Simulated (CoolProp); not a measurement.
R1234ze(E) at 251.76 K and 0.0352 MPa is throttled through a valve to 0.00295 MPa with no heat exchange. Each further row changes one setting.

Model: reference Helmholtz-energy equation of state, Thol 2016, in CoolProp.

| case | temperature change (K) | final density (kg/m³) |
|---|---|---|
| as stated | -1.1 | 0.162 |
| outlet pressure 0.000885 MPa | -1.1 | [?] |
| outlet pressure 0.00383 MPa | [?] | [?] |

Problem. Fill in the missing entries.

Solution. 
- outlet pressure 0.000885 MPa, final density (kg/m³): 0.0484
- outlet pressure 0.00383 MPa, temperature change (K): -1.0
- outlet pressure 0.00383 MPa, final density (kg/m³): 0.210
